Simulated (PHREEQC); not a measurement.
0.039 mol of Pyrite (FeS2) reacts with 1 kg of water holding 0.074 mol/kgw KCl and 0.0033 mol/kgw MgCl2 at 25 °C by the database's rate law, with log area -0.2 (m² per mol), exponents 0.67, 0.5 (O2) and -0.11 (H+). Oxygen alone is held at its pressure in air (log pO2 = -0.68). No CO2 enters from the air. Precipitation was switched off in this run.

Base run: PHREEQC, ion-association model, phreeqc.dat. Each further column changes one thing. The table gives pH.

```
time (s)  base  surface area ten times larger
--------  ----  -----------------------------
31250     5.99                           5.11
93750     5.57                           4.69
125000    5.46                           4.58
187500    5.30                           4.43
250000    5.19                           4.32
281200    5.15                           4.28
343800    5.07                           4.20
406200    5.01                           4.14
437500    4.98                           4.12
500000    4.93                           4.07
```

In at least one series the solution becomes supersaturated in solids that the run did not let form, among them Fe(OH)3(a).
